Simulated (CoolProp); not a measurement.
A single-stage vapour-compression cycle with the fluid: evaporating at 244.15 K (dew point), condensing at 310.15 K (bubble point), superheat 8 K, subcooling 5 K, compressor efficiency 0.75, no pressure losses. The same conditions are run with several fluids, on thermodynamics alone (safety and materials aside).

The numbers come from the reference Helmholtz-energy equation of state of each fluid (ammonia: Gao 2020; R1233zd(E): Akasaka 2022; R125: Lemmon 2005; chloromethane (R40): Thol 2014; R1234ze(E): Thol 2016; hydrogen sulfide: Lemmon 2006) in CoolProp.

```tsv
fluid	cooling COP	pressure ratio	discharge temperature (K)	refrigerating effect (kJ/kg)	volumetric capacity (kJ/m³)
ammonia	2.10	11.4	488.9	1090	1140
R1233zd(E)	2.23	17.3	343.5	152	…
R125	1.78	7.86	330.9	81.6	1190
chloromethane (R40)	2.18	9.96	437.0	342	685
R1234ze(E)	2.07	11.0	…	127	…
hydrogen sulfide	2.06	6.77	446.1	386	2620
```

Fill in the missing entries.


- R1233zd(E), volumetric capacity (kJ/m³): 108
- R1234ze(E), discharge temperature (K): 333.1
- R1234ze(E), volumetric capacity (kJ/m³): 454
